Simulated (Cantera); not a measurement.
**Gas-phase reforming**

A perfectly stirred reactor is fed with CH4 : CO2 : H2 = 0.48 : 2.5 : 0.052 (molar parts), at 12000 Torr; it is held at 1300 K, and followed from long to short residence time.

Model: GRI-Mech 3.0 (53 species, 325 reactions), integrated in Cantera. The pressure lies above the range GRI-Mech 3.0 was tuned for (to about 10 atm).

| τ (s) | x CH4 | x CO2 | x H2 | x CH2CO | x CH2O | x C2H6 | x H2O2 |
|---|---|---|---|---|---|---|---|
| 8.6 | 0.116 | 0.742 | 0.0111 | 2.84e-6 | 5.27e-7 | 0.000165 | <1e-12 |
| 1.3 | 0.150 | 0.808 | 0.0139 | 1.63e-7 | 1.43e-7 | 0.000159 | <1e-12 |
| 0.20 | 0.157 | 0.822 | 0.0163 | 1.23e-8 | 9.89e-8 | 0.000124 | <1e-12 |
| 0.030 | 0.158 | 0.824 | 0.0170 | 6.22e-10 | 5.79e-8 | 5.70e-5 | <1e-12 |
| 0.0045 | 0.158 | 0.825 | 0.0171 | 1.62e-11 | 1.52e-8 | 1.13e-5 | <1e-12 |
| 0.00069 | 0.158 | 0.825 | 0.0171 | <1e-12 | 1.94e-9 | 1.34e-6 | <1e-12 |
| 0.00010 | 0.158 | 0.825 | 0.0172 | <1e-12 | 4.98e-11 | 3.36e-8 | <1e-12 |
x: mole fraction; the columns are a selection and need not sum to one.
